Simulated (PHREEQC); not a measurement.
Predominance of Fe at 25 °C: total Fe 2e-06 mol/kgw, in an inert sodium salt; pH is set by adding NaOH or an inert acid, and the ionic strength runs from 0.010 to 0.15 mol/kgw over the map. No CO2 enters from the air. The second axis is pe, inside the stability field of water, with full redox equilibrium. Only these solids could form: Hematite, Magnetite.  Each point names the form that holds most of the Fe.

Computed with PHREEQC (ion-association model, wateq4f.dat).

Problem. Which form predominates at each of these points? (1) pH 1, pe 0 (Eh 0.00 V); (2) pH 5, pe 10 (Eh 0.59 V); (3) pH 11, pe -9 (Eh -0.53 V); (4) pH 10, pe -8 (Eh -0.47 V); (5) pH 1, pe 10 (Eh 0.59 V); (6) pH 11, pe 6 (Eh 0.35 V).

Solution. (1) Fe+2; (2) Hematite (solid); (3) Magnetite (solid); (4) Magnetite (solid); (5) Fe+2; (6) Hematite (solid).

Phases and species missing from the database can't appear, and slow reactions may keep a real system off this map.  Solid Fe(OH)2 and iron metal are not in the database.
